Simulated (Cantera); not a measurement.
Cantera with NASA thermochemical tables; ideal gases at 1 bar, condensed phases pure. Values are per mole of reaction as written; species without (g) are pure solids or liquids, kept so even where they would boil at 1 bar.

Task: Between 1548 and 2898 K, where is each reaction favourable under standard conditions?
- 3 SrF₂ + O₃(g) → 3 SrO + 3 F₂(g)

Result: 
- 3 SrF₂ + O₃(g) → 3 SrO + 3 F₂(g): ΔG° is 1323 kJ at 1548 K and 1132 kJ at 2898 K; it stays positive (K < 1). ΔH° is 1468 kJ and ΔS° 116 J/K at 2898 K.
